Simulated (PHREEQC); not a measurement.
PHREEQC input (ion-association model, phreeqc.dat):

```
SOLUTION 1
  temp 20
  units mmol/kgw
  pH 7 charge
  Cl 30
  Zn 15
  S(6) 360
END
```

Output (species under 1e-10 mol/kgw left out):

```
Initial solution 1.

-----------------------------Solution composition------------------------------

	Elements           Molality       Moles

	Cl                3.000e-02   3.000e-02
	S(6)              3.600e-01   3.600e-01
	Zn                1.500e-02   1.500e-02

----------------------------Description of solution----------------------------

                                       pH  =   0.507      Charge balance
                                       pe  =   4.000
    Specific Conductance (µS/cm,  20°C)  = 105312
                        Density (g/cm³)  =   1.02148
                               Volume (L)  =   1.01554
                        Activity of water  =   0.986
                 Ionic strength (mol/kgw)  =   4.772e-01
                       Mass of water (kg)  =   1.000e+00
                 Total alkalinity (eq/kg)  =  -7.200e-01
                       Temperature (°C)  =  20.00
                  Electrical balance (eq)  =   1.306e-11
 Percent error, 100*(Cat-|An|)/(Cat+|An|)  =   0.00
                               Iterations  =  10
                                  Total H  = 1.117324e+02
                                  Total O  = 5.694622e+01

----------------------------Distribution of species----------------------------

                                               Log       Log       Log    mole V
   Species          Molality    Activity  Molality  Activity     Gamma  cm³/mol

   H+              4.059e-01   3.115e-01    -0.392    -0.507    -0.115      0.00
   H2O             5.551e+01   9.863e-01     1.744    -0.006     0.000     18.05
Cl            3.000e-02
   Cl-             2.985e-02   1.956e-02    -1.525    -1.709    -0.184     18.49
   ZnCl+           1.421e-04   9.319e-05    -3.847    -4.031    -0.183    -20.46
   ZnCl2           1.675e-06   1.870e-06    -5.776    -5.728     0.048    112.53
   ZnCl3-          6.071e-08   3.980e-08    -7.217    -7.400    -0.183     13.35
   ZnCl4-2         1.695e-09   3.748e-10    -8.771    -9.426    -0.656    148.24
S(6)          3.600e-01
   HSO4-           3.141e-01   2.306e-01    -0.503    -0.637    -0.134     40.47
   SO4-2           4.005e-02   8.472e-03    -1.397    -2.072    -0.675     16.17
   ZnSO4           3.791e-03   4.231e-03    -2.421    -2.374     0.048     22.58
   Zn(SO4)2-2      1.043e-03   3.030e-04    -2.982    -3.519    -0.537    -11.17
Zn            1.500e-02
   Zn+2            1.002e-02   2.215e-03    -1.999    -2.655    -0.656    -23.94
   ZnSO4           3.791e-03   4.231e-03    -2.421    -2.374     0.048     22.58
   Zn(SO4)2-2      1.043e-03   3.030e-04    -2.982    -3.519    -0.537    -11.17
   ZnCl+           1.421e-04   9.319e-05    -3.847    -4.031    -0.183    -20.46
   ZnCl2           1.675e-06   1.870e-06    -5.776    -5.728     0.048    112.53
   ZnCl3-          6.071e-08   3.980e-08    -7.217    -7.400    -0.183     13.35
   ZnCl4-2         1.695e-09   3.748e-10    -8.771    -9.426    -0.656    148.24

------------------------------Saturation indices-------------------------------

  Phase               SI** log IAP   log K(293 K,   1 atm)

  H2(g)            -9.05    -12.14   -3.09  H2
  H2O(g)           -1.64     -0.01    1.63  H2O
  O2(g)           -66.90    -69.75   -2.85  O2
  Zn(OH)2(e)      -13.15     -1.65   11.50  Zn(OH)2

**For a gas, SI = log10(fugacity). Fugacity = pressure * phi / 1 atm.
  For ideal gases, phi = 1.
```

No solid was allowed to form. Species that the database lacks are ignored. Rows of some solids may be left out of the saturation table. The pe isn't typed and stays at its default of 4, so the indices of metals, sulfur and redox gases mean little.
